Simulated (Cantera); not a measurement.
Cantera run:

```python
import numpy as np
import cantera as ct

gas_names = """
    HCL H
""".split()
cond_names = """
    TiCL2(s) TiCL3(s)
""".split()


# ... load() reads the species with a 1 bar reference pressure and builds the phases ...
species = {s.name: s for s in load("nasa_gas.yaml", gas_names) + load("nasa_condensed.yaml", cond_names)}
# Each term lists the table entries of one substance; the one whose range holds T is used.
reactions = {
    'TiCl2 + HCl(g) = TiCl3 + H(g)':
        [(-1, ['TiCL2(s)']), (-1, ['HCL']), (1, ['TiCL3(s)']), (1, ['H'])],
}


def pick(names, T):
    return next(species[n] for n in names if species[n].thermo.min_temp <= T <= species[n].thermo.max_temp)


results = []
for label, terms in reactions.items():
    print(label)
    print("     T/K   dH/kJ  dS/(J/K)   dG/kJ   log10 K")
    for T in [400, 500, 600, 700, 800, 900, 1000]:
        used = [(nu, pick(names, T)) for nu, names in terms]
        dH = sum(nu * s.thermo.h(T) for nu, s in used) / 1e6
        dS = sum(nu * s.thermo.s(T) for nu, s in used) / 1e3
        dG = dH - T * dS / 1e3
        logK = -dG * 1e6 / (ct.gas_constant * T * np.log(10))
        results.append((label, T, dH, dS, dG, logK, [s.name for _, s in used]))
        print(f"{T:8g} {dH:8.1f} {dS:8.1f} {dG:8.1f} {logK:8.2f}")
```

It prints:

```
TiCl2 + HCl(g) = TiCl3 + H(g)
     T/K   dH/kJ  dS/(J/K)   dG/kJ   log10 K
     400    105.9    -14.5    111.7   -14.58
     500    107.5    -10.8    112.9   -11.80
     600    109.0     -8.0    113.8    -9.91
     700    110.5     -5.8    114.5    -8.55
     800    111.8     -4.0    115.0    -7.51
     900    113.0     -2.6    115.3    -6.69
    1000    114.0     -1.5    115.6    -6.04
```

Standard-state values (1 bar) from the NASA 1993 polynomials, evaluated with Cantera. Condensed species are held in their standard states even where they would react or evaporate.
